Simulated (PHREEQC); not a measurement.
Part of a PHREEQC output (ion-association model, wateq4f.dat) (species under 1e-09 mol/kgw left out):

```
Initial solution 1.

-----------------------------Solution composition------------------------------

	Elements           Molality       Moles

	B                 6.300e-03   6.300e-03
	F                 5.900e-02   5.900e-02
	N(-3)             1.060e-02   1.060e-02
	Si                5.300e-03   5.300e-03

----------------------------Description of solution----------------------------

                                       pH  =   2.255      Charge balance
                                       pe  =   4.000
                        Activity of water  =   0.999
                 Ionic strength (mol/kgw)  =   2.216e-02
                       Mass of water (kg)  =   1.000e+00
                 Total alkalinity (eq/kg)  =  -4.840e-02
                       Temperature (°C)  =  18.00
                  Electrical balance (eq)  =  -1.214e-17
 Percent error, 100*(Cat-|An|)/(Cat+|An|)  =  -0.00
                               Iterations  =  13
                                  Total H  = 1.110688e+02
                                  Total O  = 5.550903e+01

----------------------------Distribution of species----------------------------

                                               Log       Log       Log    mole V
   Species          Molality    Activity  Molality  Activity     Gamma  cm³/mol

   H+              6.274e-03   5.564e-03    -2.202    -2.255    -0.052      0.00
   H2O             5.551e+01   9.994e-01     1.744    -0.000     0.000     18.04
B             6.300e-03
   BF4-            5.124e-03   4.393e-03    -2.290    -2.357    -0.067     (0)
   H3BO3           7.456e-04   7.494e-04    -3.128    -3.125     0.002     (0)
   BF3OH-          3.510e-04   3.009e-04    -3.455    -3.522    -0.067     (0)
   BF2(OH)2-       7.907e-05   6.778e-05    -4.102    -4.169    -0.067     (0)
   BF(OH)3-        2.059e-07   1.765e-07    -6.686    -6.753    -0.067     (0)
F             5.900e-02
   SiF6-2          5.284e-03   3.031e-03    -2.277    -2.518    -0.241     (0)
   BF4-            5.124e-03   4.393e-03    -2.290    -2.357    -0.067     (0)
   HF              4.676e-03   4.700e-03    -2.330    -2.328     0.002     (0)
   F-              7.392e-04   6.377e-04    -3.131    -3.195    -0.064     (0)
   BF3OH-          3.510e-04   3.009e-04    -3.455    -3.522    -0.067     (0)
   BF2(OH)2-       7.907e-05   6.778e-05    -4.102    -4.169    -0.067     (0)
   H2F2            7.343e-05   7.380e-05    -4.134    -4.132     0.002     (0)
   HF2-            1.255e-05   1.083e-05    -4.901    -4.966    -0.064     (0)
   BF(OH)3-        2.059e-07   1.765e-07    -6.686    -6.753    -0.067     (0)
N(-3)         1.060e-02
   NH4+            1.060e-02   9.191e-03    -1.975    -2.037    -0.062     (0)
Si            5.300e-03
   SiF6-2          5.284e-03   3.031e-03    -2.277    -2.518    -0.241     (0)
   H4SiO4          1.594e-05   1.602e-05    -4.798    -4.795     0.002     (0)

------------------------------Saturation indices-------------------------------

  Phase               SI** log IAP   log K(291 K,   1 atm)

  Chalcedony       -1.16     -4.79   -3.63  SiO2
  Cristobalite     -1.11     -4.79   -3.68  SiO2
  H2(g)           -12.51    -15.63   -3.12  H2
  H2O(g)           -1.70     -0.00    1.70  H2O
  NH3(g)          -11.16     -9.25    1.91  NH3
  O2(g)           -60.60    -63.44   -2.84  O2
  Quartz           -0.71     -4.79   -4.09  SiO2
  Silicagel        -1.70     -4.79   -3.10  SiO2
  SiO2(a)          -2.02     -4.79   -2.77  SiO2

**For a gas, SI = log10(fugacity). Fugacity = pressure * phi / 1 atm.
  For ideal gases, phi = 1.
```

Task: What share of the F does its main species hold, and what mean charge does dissolved F carry?

Result: SiF6-2 holds 54 % of the F; over all its species the charge per F is -0.29.

This is a speciation only: nothing precipitates in the calculation. SiF6-2 is the database's only silicon fluoride. Real BF4- forms and hydrolyses slowly; the run takes it at equilibrium. Rows of some solids may be left out of the saturation table. The pe isn't typed and stays at its default of 4, so the indices of metals, sulfur and redox gases mean little. Solids whose constants lack an enthalpy keep their 25 °C log K in the table.
